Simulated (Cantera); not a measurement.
Feed: 1 mol Fe, a varied amount of SO₂, 14 mol H₂, held at 4400 Pa.

These are equilibrium values from Cantera (NASA tables, ideal gas, pure condensed phases), not measurements of a reactor. Candidate condensed phases: Fe, FeO, Fe(OH)₂, Fe(OH)₃, FeS, FeSO₄, FeS₂, Fe₂O₃, Fe₂(SO₄)₃, Fe₃O₄, H₂O, H₂SO₄, S; 22 gas species. Metal and sulfide melt together well below either melting point, which pure phases cannot show. Mutual solubility and eutectic melting of coexisting phases are not modelled. FeS: taken at fixed stoichiometry. The numbers say what is thermodynamically allowed, not how fast it happens.

Stable condensed phases, one row left out:

```
T in °C \ n(SO₂) in mol
         0.098  0.12  0.15  0.19  0.24   0.3  0.37  0.47  0.58  0.73
   1225      A     A     A     A     B     B     B     B     B     B
   1125      A     A     A     B     B     B     B     B     B     B
   1075      A     A     B     B     B     B     B     B     B     B
   1025      B     B     B     B     B     B     B     B     B     B
    975      B     B     B     B     B     B     B     B     B     B
    925      B     B     B     B     B     B     B     B     B     B
    875      B     B     B     B     B     B     B     B     B     B
    825      B     B     B     B     B     B     B     B     B     B
    775      B     B     B     B     B     B     B     B     B     B
    725      B     B     B     B     B     B     B     B     B     B
    675      B     B     B     B     B     B     B     B     B     B
    625      B     B     B     B     B     B     B     B     B     B
```

A: Fe; B: Fe + FeS.

### Question
Give the row for 1175 °C.

### Answer
0.098: Fe; 0.12: Fe; 0.15: Fe; 0.19: Fe + FeS; 0.24: Fe + FeS; 0.3: Fe + FeS; 0.37: Fe + FeS; 0.47: Fe + FeS; 0.58: Fe + FeS; 0.73: Fe + FeS.
